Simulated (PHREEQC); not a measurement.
Synthetic water in mg/L, 25 °C, pH 6.07, pe -0.4:

```csv
constituent,mg/L
Na,0.579
K,0.061
Ca,0.337
Mg,0.0405
Cl,0.721
S(6) as SO4,0.867
Alkalinity as HCO3,0.413
Br,0.000922
B,0.000722
Sr,0.0125
N(-3) as NH4,0.0215
Mn(2),0.0169
```

Na is adjusted to close the charge balance.
Valence states are taken as typed.

Model: ion-association model, phreeqc.dat, run in PHREEQC.

```
quantity                       before     after
---------------------------  --------  --------
CO2 (mol/kgw)                 1.44e-5   1.24e-5
HCO3- (mol/kgw)               7.61e-6   7.58e-6
MgSO4 (mol/kgw)               3.26e-9   5.25e-9
NaSO4- (mol/kgw)             9.29e-10   1.04e-9
NH3 (mol/kgw)                7.90e-10   2.95e-9
CaHCO3+ (mol/kgw)            7.85e-10  9.57e-10
SI of Rhodochrosite (MnCO3)     -4.78     -4.58
SI of Celestite (SrSO4)         -5.27     -5.15
```

**Question.** What was changed between the two runs?
A. temperature from 25 to 45 °C at the same typed pH
B. Alkalinity from 0.413 to 0.206 mg/L
C. pH from 6.07 to 7.07 at the same alkalinity
D. pH from 6.07 to 5.77 at the same alkalinity

**Answer.** A, temperature from 25 to 45 °C at the same typed pH

This is a speciation only: nothing precipitates in the calculation. Away from 25 °C the constants follow the database's enthalpies or fits; those with neither stay at their 25 °C values.
